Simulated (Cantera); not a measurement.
A freely propagating, adiabatic, planar premixed flame of C₂H₆ : O₂ : N₂ = 1 : 4.55 : 16.4 (molar parts), equivalence ratio 0.77, unburnt at 323 K and 1.01 bar; mixture-averaged transport, grid criteria slope 0.08 and curve 0.16, no radiation.

Detailed kinetics in Cantera: GRI-Mech 3.0 (53 species, 325 reactions). Burning velocities carry a grid error of a few per cent, more on coarse grids.

Q: Predict: laminar burning velocity; thermal thickness; peak x(HCO); peak x(H).

A: 
```json
{
  "laminar_burning_velocity": "36.9 cm/s",
  "thermal_thickness": "0.422 mm",
  "peak x(HCO)": "3.61e-5",
  "peak x(H)": "0.00343"
}
```
